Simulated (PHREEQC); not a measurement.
Model water analysis in mg/kgw, 25 °C, pH 5.5, pe 8.6:

```
constituent         mg/kgw
------------------  ------
Na                    1.75
K                     2.51
Ca                    3.04
Mg                   0.806
Cl                    4.27
S(6) as SO4           1.49
Alkalinity as HCO3    12.2
Si as SiO2          0.0414
Ba                  0.0363
Zn                  0.0417
```

Valence states are taken as typed.

All values are PHREEQC results (ion-association model, wateq4f.dat), not measurements.

**Question.** Give the saturation index SI = log(IAP/K) of Barite (BaSO4), Chalcedony (SiO2), SiO2(a) (SiO2), Quartz (SiO2), before anything precipitates. Which could form?

**Answer.** Barite -1.52; Chalcedony -2.61; SiO2(a) -3.45; Quartz -2.18. All of them are undersaturated. (pH 5.50.)

A positive SI says that a solid can form, not how fast.
